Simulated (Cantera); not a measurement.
Input: 1 mol c-C₄F₈, 11 mol H₂, at 2950 K and 0.820 bar.

Cantera equilibrium calculation (NASA polynomials, part measured and part estimated; ideal gas, pure solids and liquids). Candidate condensed phases: C, C₆H₆, C₇H₈, C₈H₁₈; 95 gas species. The feed counts by its element totals alone. The numbers say what is thermodynamically allowed, not how fast it happens.

Base state: HF 0.508, H₂ 0.378, H 0.0917, C₂H₂ (acetylene) 0.0203, C₂H 0.000786, F 0.000695, C₄H₂ 0.000454, C₃ 0.000221 (mole fractions); condensed: C(graphite).

Problem. What changes in the equilibrium state with this change: H₂ from 11 to 0.13 mol?

Solution. 
| species | before | after |
|---|---|---|
| CF₂ | 3.08e-6 | 0.543 |
| F | 0.000695 | 0.292 |
| HF | 0.508 | 0.0568 |
| H₂ | 0.378 | 2.68e-8 |
| CF₄ | <1e-9 | 0.0520 |
| CF₃ | <1e-9 | 0.0249 |
| C₂H₂ (acetylene) | 0.0203 | 1.44e-9 |
| H | 0.0917 | 2.44e-5 |
| CF | 7.23e-5 | 0.0304 |
| C₄H₂ | 0.000454 | <1e-9 |
| C₂F₂ | 1.49e-9 | 0.000264 |
| C₂F₄ | <1e-9 | 6.51e-5 |
| C₂H₂ (vinylidene) | 5.69e-5 | <1e-9 |
| C(graphite), mol | 3.29 | 1.02 |
The tables' values for C₂F₄ are old estimates; treat these amounts as uncertain. Gases not in the tables: C₂F₆ and larger saturated fluorocarbons.

Problem. What changes in the equilibrium state with this change: temperature from 2950 K to 1800 K?

Solution. 
| species | before | after |
|---|---|---|
| HF | 0.508 | 0.533 |
| H₂ | 0.378 | 0.466 |
| H | 0.0917 | 0.000270 |
| C₂H₂ (acetylene) | 0.0203 | 8.18e-5 |
| C₂H | 0.000786 | <1e-9 |
| C₃ | 0.000221 | <1e-9 |
| C₄H₂ | 0.000454 | 5.66e-9 |
| CF | 7.23e-5 | <1e-9 |
| C(graphite), mol | 3.29 | 4.00 |

Problem. What changes in the equilibrium state with this change: c-C₄F₈ replaced by CCl₄?

Solution. 
| species | before | after |
|---|---|---|
| H₂ | 0.378 | 0.570 |
| HCl | 0 | 0.251 |
| H | 0.0917 | 0.113 |
| HF | 0.508 | 0 |
| Cl | 0 | 0.0339 |
| C₂H₂ (acetylene) | 0.0203 | 0.0306 |
| F | 0.000695 | 0 |
| C₂HCl | 0 | 0.000286 |
| CF | 7.23e-5 | 0 |
| C₂HF | 1.64e-5 | 0 |
| Cl₂ | 0 | 1.22e-5 |
| C(graphite), mol | 3.29 | 0.0509 |
